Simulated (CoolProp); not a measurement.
A single-stage vapour-compression cycle with the fluid: evaporating at 222.15 K (dew point), condensing at 246.15 K (bubble point), superheat 5 K, subcooling 8 K, compressor efficiency 0.8, no pressure losses. The same conditions are run with several fluids, on thermodynamics alone (safety and materials aside).

Values from CoolProp's reference Helmholtz-energy equation of state of each fluid (dimethyl ether: Wu 2011; R134a: Tillner-Roth 1994; fluoroethane (R161): Wu 2012; CH3F (R41): Lemmon 2006; 1-butene: Lemmon 2005; R1234ze(E): Thol 2016).

```
fluid                cooling COP  pressure ratio  discharge temperature (K)  refrigerating effect (kJ/kg)  volumetric capacity (kJ/m³)
-------------------  -----------  --------------  -------------------------  ----------------------------  ---------------------------
dimethyl ether              7.05      (withheld)                      278.9                           465                          318
R134a                       7.10            3.50                 (withheld)                           216                          330
fluoroethane (R161)         7.00            3.07                      282.4                           413                          561
CH3F (R41)                  6.72      (withheld)                      288.9                    (withheld)                   (withheld)
1-butene                    7.13            3.56                      270.8                           405                   (withheld)
R1234ze(E)                  7.15      (withheld)                      263.5                           197                          237
```

**Question.** Complete the blanks.

**Answer.** 
- dimethyl ether, pressure ratio: 3.32
- R134a, discharge temperature (K): 269.8
- CH3F (R41), pressure ratio: 2.43
- CH3F (R41), refrigerating effect (kJ/kg): 418
- CH3F (R41), volumetric capacity (kJ/m³): 3080
- 1-butene, volumetric capacity (kJ/m³): 143
- R1234ze(E), pressure ratio: 3.58
